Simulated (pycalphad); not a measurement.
All values are pycalphad results on the COST 507 light-alloy database (1999) (1 atm), not direct measurements. The data set is of 1999 and partly superseded. Amounts are mole fractions of atoms.

Problem. Give the equilibrium state of Si-50.63Mn (at.%) at 1050 K.

Solution. MNSI, fraction 0.950, with 50.0 Mn at.%; MN5SI3, fraction 0.050, with 62.5 Mn at.%.

Database names, with the compositions (at.%) that they take in these runs: MNSI: Si 50 Mn 50; MN5SI3: Mn 62 Si 38.
